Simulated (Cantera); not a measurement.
## Dilute partial oxidation

A perfectly stirred reactor is fed with 2.71 % C₂H₆, 0.465 % O₂, 96.8 % N₂, equivalence ratio 20, at 9.87 atm; it is held at 1550 K, and followed from long to short residence time.

Model: GRI-Mech 3.0 (53 species, 325 reactions), integrated in Cantera. GRI-Mech 3.0 stops at C3 and has no aromatics, soot or wall deposition, so with more carbon than oxygen in the feed, carbon stays in small species such as C2H2 where larger ones or solid carbon would form.

```tsv
τ (s)	x C₂H₆	x O₂	x C₂H	x HO₂	x C₂H₄	x NO
0.30	3.25e-5	4.87e-5	3.03e-9	1.57e-8	0.00112	1.90e-10
0.17	5.00e-5	7.62e-5	3.42e-9	2.54e-8	0.00115	3.15e-10
0.097	7.55e-5	0.000113	3.96e-9	4.02e-8	0.00124	5.00e-10
0.055	0.000112	0.000160	4.73e-9	6.28e-8	0.00140	7.66e-10
0.031	0.000165	0.000219	5.77e-9	9.74e-8	0.00165	1.13e-9
0.017	0.000245	0.000295	7.19e-9	1.52e-7	0.00200	1.62e-9
0.0099	0.000346	0.000378	8.78e-9	2.24e-7	0.00243	2.18e-9
```
x: mole fraction; the columns are a selection and need not sum to one.
